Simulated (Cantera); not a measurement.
A freely propagating, adiabatic, planar premixed flame of C2H4 : O2 : N2 : CO2 = 1 : 2.14 : 8.06 : 0.49 (molar parts), equivalence ratio 1.4, unburnt at 625 K and 1880 Torr; mixture-averaged transport, grid criteria slope 0.08 and curve 0.16, no radiation.

Computed with Cantera and GRI-Mech 3.0 (53 species, 325 reactions). GRI-Mech 3.0 was tuned for natural gas; its chemistry of ethylene as a main component is partial and can be far from experiment. Burning velocities carry a grid error of a few per cent, more on coarse grids.

Problem. How do the results move with these cheaper or finer settings: unity-Lewis-number transport; multicomponent transport; multicomponent+Soret transport; grid criteria slope 0.5, curve 1; grid criteria slope 0.25, curve 0.5; grid criteria slope 0.03, curve 0.06?

Solution. 
```tsv
setting	laminar burning velocity	thermal thickness	peak x(H2O2)	peak x(CH2CO)	grid points
as above	207 cm/s	0.104 mm	0.000258	0.00458	146
unity-Lewis-number transport	149 cm/s	0.116 mm	0.000236	0.00362	143
multicomponent transport	207 cm/s	0.106 mm	0.000260	0.00460	146
multicomponent+Soret transport	204 cm/s	0.104 mm	0.000269	0.00463	149
grid criteria slope 0.5, curve 1	223 cm/s	0.127 mm	0.000341	0.00461	35
grid criteria slope 0.25, curve 0.5	210 cm/s	0.111 mm	0.000275	0.00459	61
grid criteria slope 0.03, curve 0.06	205 cm/s	0.102 mm	0.000248	0.00460	357
```
The base run took around 6 core-seconds (rough).
Unity Lewis numbers drop preferential diffusion, which matters most where H2 and H carry the flame; Soret adds thermal diffusion.
